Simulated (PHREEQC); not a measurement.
A made-up water analysis in mg/L, 25 °C, pH 6.25, pe 1.1:

```
constituent             mg/L
------------------  --------
Na                     0.731
K                     0.0119
Ca                      0.14
Mg                    0.0281
Cl                      1.12
S(6) as SO4           0.0295
Alkalinity as HCO3     0.535
Si as SiO2            0.0182
Li                  0.000142
Zn                   0.00775
```

Valence states are taken as typed.

Model: ion-association model, phreeqc.dat, run in PHREEQC.

Give the saturation index SI = log(IAP/K) of Quartz (SiO2), Chalcedony (SiO2), Zn(OH)2(e) (Zn(OH)2), SiO2(a) (SiO2), before anything precipitates. Which could form?

Quartz -2.54; Chalcedony -2.97; Zn(OH)2(e) -5.94; SiO2(a) -3.81. All of them are undersaturated. (pH 6.25.)
